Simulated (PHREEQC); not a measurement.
Part of a PHREEQC output (ion-association model, phreeqc.dat) (species under 1e-09 mol/kgw left out):

```
Initial solution 1.

-----------------------------Solution composition------------------------------

	Elements           Molality       Moles

	Al                2.475e-06   2.475e-06
	Ca                5.646e-03   5.646e-03
	Cl                2.965e-03   2.965e-03
	F                 5.191e-06   5.191e-06
	K                 3.201e-05   3.201e-05
	Mg                1.306e-03   1.306e-03
	Na                5.444e-03   5.444e-03
	S(6)              8.192e-03   8.192e-03

----------------------------Description of solution----------------------------

                                       pH  =   3.730
                                       pe  =  11.400
    Specific Conductance (µS/cm,  14°C)  = 1401
                        Density (g/cm³)  =   1.00048
                               Volume (L)  =   1.00080
                        Activity of water  =   1.000
                 Ionic strength (mol/kgw)  =   2.766e-02
                       Mass of water (kg)  =   1.000e+00
                 Total alkalinity (eq/kg)  =  -2.724e-04
                       Temperature (°C)  =  14.00
                  Electrical balance (eq)  =   3.033e-04
 Percent error, 100*(Cat-|An|)/(Cat+|An|)  =   0.95
                               Iterations  =   6
                                  Total H  = 1.110127e+02
                                  Total O  = 5.553899e+01

----------------------------Distribution of species----------------------------

                                               Log       Log       Log    mole V
   Species          Molality    Activity  Molality  Activity     Gamma  cm³/mol

   H+              2.118e-04   1.862e-04    -3.674    -3.730    -0.056      0.00
   H2O             5.551e+01   9.996e-01     1.744    -0.000     0.000     18.03
Al            2.475e-06
   AlF+2           1.199e-06   6.626e-07    -5.921    -6.179    -0.258     (0)
   AlF2+           6.623e-07   5.710e-07    -6.179    -6.243    -0.064     (0)
   AlSO4+          4.302e-07   3.687e-07    -6.366    -6.433    -0.067     (0)
   Al+3            1.240e-07   3.889e-08    -6.907    -7.410    -0.504    -40.88
   Al(SO4)2-       4.485e-08   3.845e-08    -7.348    -7.415    -0.067     (0)
   AlF3            1.288e-08   1.297e-08    -7.890    -7.887     0.003     (0)
   AlOH+2          1.804e-09   9.965e-10    -8.744    -9.002    -0.258    -27.02
Ca            5.646e-03
   Ca+2            4.303e-03   2.378e-03    -2.366    -2.624    -0.257    -17.98
   CaSO4           1.341e-03   1.350e-03    -2.872    -2.870     0.003      7.01
   CaHSO4+         1.672e-06   1.432e-06    -5.777    -5.844    -0.067     (0)
Cl            2.965e-03
   Cl-             2.965e-03   2.529e-03    -2.528    -2.597    -0.069     17.74
F             5.191e-06
   F-              2.144e-06   1.825e-06    -5.669    -5.739    -0.070     -1.42
   AlF+2           1.199e-06   6.626e-07    -5.921    -6.179    -0.258     (0)
   AlF2+           6.623e-07   5.710e-07    -6.179    -6.243    -0.064     (0)
   HF              4.174e-07   4.200e-07    -6.379    -6.377     0.003     11.91
   MgF+            6.258e-08   5.364e-08    -7.204    -7.271    -0.067    -10.50
   AlF3            1.288e-08   1.297e-08    -7.890    -7.887     0.003     (0)
   NaF             4.803e-09   4.834e-09    -8.318    -8.316     0.003      6.78
K             3.201e-05
   K+              3.139e-05   2.674e-05    -4.503    -4.573    -0.070      8.70
   KSO4-           6.208e-07   5.353e-07    -6.207    -6.271    -0.064     33.85
Mg            1.306e-03
   Mg+2            9.753e-04   5.471e-04    -3.011    -3.262    -0.251    -21.06
   MgSO4           3.302e-04   3.323e-04    -3.481    -3.478     0.003      5.34
   MgF+            6.258e-08   5.364e-08    -7.204    -7.271    -0.067    -10.50
Na            5.444e-03
   Na+             5.358e-03   4.603e-03    -2.271    -2.337    -0.066     -1.97
   NaSO4-          8.654e-05   7.461e-05    -4.063    -4.127    -0.064     15.08
   NaF             4.803e-09   4.834e-09    -8.318    -8.316     0.003      6.78
S(6)          8.192e-03
   SO4-2           6.373e-03   3.477e-03    -2.196    -2.459    -0.263     13.14
   CaSO4           1.341e-03   1.350e-03    -2.872    -2.870     0.003      7.01
   MgSO4           3.302e-04   3.323e-04    -3.481    -3.478     0.003      5.34
   NaSO4-          8.654e-05   7.461e-05    -4.063    -4.127    -0.064     15.08
   HSO4-           5.847e-05   5.008e-05    -4.233    -4.300    -0.067     39.46
   CaHSO4+         1.672e-06   1.432e-06    -5.777    -5.844    -0.067     (0)
   KSO4-           6.208e-07   5.353e-07    -6.207    -6.271    -0.064     33.85
   AlSO4+          4.302e-07   3.687e-07    -6.366    -6.433    -0.067     (0)
   Al(SO4)2-       4.485e-08   3.845e-08    -7.348    -7.415    -0.067     (0)

------------------------------Saturation indices-------------------------------

  Phase               SI** log IAP   log K(287 K,   1 atm)

  Al(OH)3(a)       -7.76      3.78   11.54  Al(OH)3
  Alunite          -9.35     -9.34    0.01  KAl3(SO4)2(OH)6
  Fluorite         -3.36    -14.10  -10.74  CaF2
  Gibbsite         -4.97      3.78    8.75  Al(OH)3
  Gypsum           -0.50     -5.08   -4.59  CaSO4:2H2O
  H2(g)           -30.29    -33.36   -3.07  H2
  H2O(g)           -1.80     -0.00    1.80  H2O
  Halite           -6.49     -4.93    1.56  NaCl
  O2(g)           -26.54    -29.35   -2.80  O2
  Sylvite          -8.01     -7.17    0.84  KCl

**For a gas, SI = log10(fugacity). Fugacity = pressure * phi / 1 atm.
  For ideal gases, phi = 1.
```

**Question.** What share of the Mg does its main species hold, and what mean charge does dissolved Mg carry?

**Answer.** Mg+2 holds 75 % of the Mg; over all its species the charge per Mg is 1.49.

This is a speciation only: nothing precipitates in the calculation. At this temperature some constants are extrapolated from 25 °C, and those without enthalpy data are left unchanged. Fluoro complexes past AlF4- and FeF3 are missing from the database. Rows of some solids may be left out of the saturation table. Solids whose constants lack an enthalpy keep their 25 °C log K in the table.
